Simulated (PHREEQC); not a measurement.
Part of a PHREEQC output (ion-association model, wateq4f.dat) (species under 1e-09 mol/kgw left out):

```
Initial solution 1.

-----------------------------Solution composition------------------------------

	Elements           Molality       Moles

	C(4)              3.457e-02   3.457e-02  Equilibrium with CO2(g)
	K                 6.600e-04   6.600e-04
	Na                1.000e-03   1.000e-03
	P                 1.160e-03   1.160e-03

----------------------------Description of solution----------------------------

                                       pH  =   4.527      Charge balance
                                       pe  =   4.000
                        Activity of water  =   0.999
                 Ionic strength (mol/kgw)  =   1.693e-03
                       Mass of water (kg)  =   1.000e+00
                 Total alkalinity (eq/kg)  =   5.000e-04
                       Total CO2 (mol/kg)  =   3.457e-02
                       Temperature (°C)  =  25.00
                  Electrical balance (eq)  =   5.124e-16
 Percent error, 100*(Cat-|An|)/(Cat+|An|)  =   0.00
                               Iterations  =   8
                                  Total H  = 1.110153e+02
                                  Total O  = 5.558052e+01

----------------------------Distribution of species----------------------------

                                               Log       Log       Log    mole V
   Species          Molality    Activity  Molality  Activity     Gamma  cm³/mol

   H+              3.102e-05   2.971e-05    -4.508    -4.527    -0.019      0.00
   H2O             5.551e+01   9.994e-01     1.744    -0.000     0.000     18.07
C(4)          3.457e-02
   CO2             3.403e-02   3.405e-02    -1.468    -1.468     0.000     (0)
   HCO3-           5.328e-04   5.093e-04    -3.273    -3.293    -0.020     (0)
   NaHCO3          2.735e-07   2.736e-07    -6.563    -6.563     0.000     (0)
K             6.600e-04
   K+              6.600e-04   6.303e-04    -3.180    -3.200    -0.020     (0)
   KHPO4-          2.959e-09   2.829e-09    -8.529    -8.548    -0.020     (0)
Na            1.000e-03
   Na+             9.997e-04   9.552e-04    -3.000    -3.020    -0.020     (0)
   NaHCO3          2.735e-07   2.736e-07    -6.563    -6.563     0.000     (0)
   NaHPO4-         4.485e-09   4.288e-09    -8.348    -8.368    -0.020     (0)
P             1.160e-03
   H2PO4-          1.152e-03   1.102e-03    -2.938    -2.958    -0.020     (0)
   H3PO4           4.817e-06   4.819e-06    -5.317    -5.317     0.000     (0)
   HPO4-2          2.759e-06   2.302e-06    -5.559    -5.638    -0.079     (0)
   NaHPO4-         4.485e-09   4.288e-09    -8.348    -8.368    -0.020     (0)
   KHPO4-          2.959e-09   2.829e-09    -8.529    -8.548    -0.020     (0)

------------------------------Saturation indices-------------------------------

  Phase               SI** log IAP   log K(298 K,   1 atm)

  CO2(g)            0.00     -1.47   -1.47  CO2
  H2(g)           -17.05    -20.20   -3.15  H2
  H2O(g)           -1.51     -0.00    1.51  H2O
  Nahcolite        -5.76     -6.31   -0.55  NaHCO3
  Natron          -13.83    -15.14   -1.31  Na2CO3:10H2O
  O2(g)           -49.08    -51.97   -2.89  O2
  Thermonatrite   -15.26    -15.13    0.12  Na2CO3:H2O
  Trona           -20.65    -21.45   -0.80  NaHCO3:Na2CO3:2H2O

**For a gas, SI = log10(fugacity). Fugacity = pressure * phi / 1 atm.
  For ideal gases, phi = 1.
```

**Question.** What share of the C does its main species hold, and what mean charge does dissolved C carry?

**Answer.** CO2 holds 98 % of the C; over all its species the charge per C is -0.02.

This is a speciation only: nothing precipitates in the calculation. Complexes and solids missing from the database can't appear. H3PO4, which wateq4f.dat lacks, is added to it with the constant of phreeqc.dat. Rows of some solids may be left out of the saturation table. The pe isn't typed and stays at its default of 4, so the indices of metals, sulfur and redox gases mean little.
